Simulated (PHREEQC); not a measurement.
0.022 g of hydrous ferric oxide (600 m²/g; 0.2 weak and 0.005 strong sites per Fe, Dzombak-Morel constants, diffuse double layer) in 1 kg of water with 0.05 mol/kgw of an inert sodium salt and 0.0016 mmol/kgw NaAsO2 and 0.075 mmol/kgw NaF, at 25 °C; the pH is set by adding NaOH or the inert anion's acid. No oxygen is let in. The system is closed to CO2. No solid was allowed to form.

Base run: PHREEQC, ion-association model, wateq4f.dat. Each further column changes one thing. The table gives As sorbed (%).

| pH | base | no electrostatic term (-no_edl) | background salt from 0.05 to 0.005 mol/kgw | oxide from 0.022 to 0.11 g/kgw | 5.6e-06 mol/kgw NiCl2 added |
|---|---|---|---|---|---|
| 3 | 18.5 | 0.1 | 32.8 | 58.5 | 18.5 |
| 4 | 54.4 | ? | 62.7 | ? | 54.4 |
| 4.5 | 70.6 | 2.0 | ? | 93.7 | 70.6 |
| 5.5 | 85.6 | 16.9 | 86.3 | 97.0 | 85.6 |
| 6 | 88.3 | 38.2 | 88.6 | 97.5 | 88.3 |
| 7 | 90.1 | 80.7 | 90.1 | 97.9 | 90.1 |
| 8 | 89.8 | 89.7 | 89.8 | ? | 89.0 |
| 8.5 | 88.2 | 87.2 | 88.4 | 97.5 | 86.9 |
| 9.5 | 71.3 | 42.0 | 73.5 | 92.7 | 67.6 |
| 10 | 47.9 | 10.7 | 52.2 | 82.3 | 43.1 |
| 11 | 7.3 | ? | 10.1 | 28.2 | 5.7 |

Problem. Some entries are withheld; supply them.

Solution. 
- 4, no electrostatic term (-no_edl): 0.7
- 4, oxide from 0.022 to 0.11 g/kgw: 88.8
- 4.5, background salt from 0.05 to 0.005 mol/kgw: 74.6
- 8, oxide from 0.022 to 0.11 g/kgw: 97.8
- 11, no electrostatic term (-no_edl): 5.2

The oxide is taken as insoluble; below pH 4 it would dissolve.
